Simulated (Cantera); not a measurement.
**Thermodynamics of silicon carbide growth, feed CH3SiCl3 + C2H4 + H2**

Input: 1 mol CH3SiCl3, 0.081 mol C2H4, a varied amount of H2, equilibrated at 3.50 mbar.

Cantera equilibrium calculation (NASA polynomials, part measured and part estimated; ideal gas, pure solids and liquids). Candidate condensed phases: C, C6H6, C7H8, C8H18, Si, SiC; 109 gas species. The feed counts by its element totals alone. The tables' values for SiCl3 are old estimates. Rates play no part.

Task: Map the stable condensed phases over T = 973, 1123, 1273, 1423, 1573, 1723, 1873, 2023, 2173, 2323, 2473, 2623 K and n(H2) in mol = 12, 15, 19, 24, 29, 37, 45, 56, 70, 86, 110.

Result: 
```
T in K \ n(H2) in mol
          12  15  19  24  29  37  45  56  70  86 110
   2623    A   A   A   B   B   B   B   B   B   B   B
   2473    A   A   A   A   A   A   A   B   B   B   B
   2323    A   A   A   A   A   A   A   A   A   A   B
   2173    C   C   C   C   C   C   C   C   C   C   A
   2023    C   C   C   C   C   C   C   C   C   C   C
   1873    C   C   C   C   C   C   C   C   C   C   C
   1723    C   C   C   C   C   C   C   C   C   C   C
   1573    C   C   C   C   C   C   C   C   C   C   C
   1423    C   C   C   C   C   C   C   C   C   C   C
   1273    C   C   C   C   C   C   C   C   C   C   C
   1123    C   C   C   C   C   C   C   C   C   C   C
    973    C   C   C   C   C   C   C   C   C   C   C
```
A: C; B: gas only; C: C + SiC.
